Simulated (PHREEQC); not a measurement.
Part of a PHREEQC output (ion-association model, phreeqc.dat) (species under 1e-09 mol/kgw left out):

```
Initial solution 1.

-----------------------------Solution composition------------------------------

	Elements           Molality       Moles

	Mn(2)             4.700e-04   4.700e-04
	S(6)              1.755e-01   1.755e-01
	Zn                2.500e-02   2.500e-02

----------------------------Description of solution----------------------------

                                       pH  =   0.893      Charge balance
                                       pe  =   4.000
    Specific Conductance (µS/cm,  30°C)  = 58973
                        Density (g/cm³)  =   1.00850
                               Volume (L)  =   1.01023
                        Activity of water  =   0.994
                 Ionic strength (mol/kgw)  =   2.397e-01
                       Mass of water (kg)  =   1.000e+00
                 Total alkalinity (eq/kg)  =  -3.000e-01
                       Temperature (°C)  =  30.00
                  Electrical balance (eq)  =   1.050e-12
 Percent error, 100*(Cat-|An|)/(Cat+|An|)  =   0.00
                               Iterations  =  11
                                  Total H  = 1.113124e+02
                                  Total O  = 5.620810e+01

----------------------------Distribution of species----------------------------

                                               Log       Log       Log    mole V
   Species          Molality    Activity  Molality  Activity     Gamma  cm³/mol

   H+              1.622e-01   1.280e-01    -0.790    -0.893    -0.103      0.00
   H2O             5.551e+01   9.940e-01     1.744    -0.003     0.000     18.09
Mn(2)         4.700e-04
   Mn+2            3.321e-04   1.021e-04    -3.479    -3.991    -0.512    -17.30
   MnSO4           1.379e-04   1.458e-04    -3.860    -3.836     0.024     20.48
S(6)          1.755e-01
   HSO4-           1.378e-01   1.017e-01    -0.861    -0.993    -0.132     41.00
   SO4-2           2.700e-02   7.309e-03    -1.569    -2.136    -0.567     16.88
   ZnSO4           7.463e-03   7.887e-03    -2.127    -2.103     0.024     20.97
   Zn(SO4)2-2      1.523e-03   4.512e-04    -2.817    -3.346    -0.528     -5.91
   MnSO4           1.379e-04   1.458e-04    -3.860    -3.836     0.024     20.48
Zn            2.500e-02
   Zn+2            1.601e-02   4.432e-03    -1.796    -2.353    -0.558    -24.71
   ZnSO4           7.463e-03   7.887e-03    -2.127    -2.103     0.024     20.97
   Zn(SO4)2-2      1.523e-03   4.512e-04    -2.817    -3.346    -0.528     -5.91

------------------------------Saturation indices-------------------------------

  Phase               SI** log IAP   log K(303 K,   1 atm)

  H2(g)            -9.84    -12.96   -3.11  H2
  H2O(g)           -1.38     -0.00    1.38  H2O
  Hausmannite     -56.65      3.16   59.81  Mn3O4
  Manganite       -22.66      2.68   25.34  MnOOH
  O2(g)           -61.96    -64.88   -2.93  O2
  Pyrochroite     -17.41     -2.21   15.20  Mn(OH)2
  Pyrolusite      -33.02      7.57   40.59  MnO2:H2O
  Zn(OH)2(e)      -12.07     -0.57   11.50  Zn(OH)2

**For a gas, SI = log10(fugacity). Fugacity = pressure * phi / 1 atm.
  For ideal gases, phi = 1.
```

Task: What share of the Zn does its main species hold, and what mean charge does dissolved Zn carry?

Result: Zn+2 holds 64 % of the Zn; over all its species the charge per Zn is 1.16.

Precipitation was switched off in this run. Rows of some solids may be left out of the saturation table. The pe isn't typed and stays at its default of 4, so the indices of metals, sulfur and redox gases mean little.
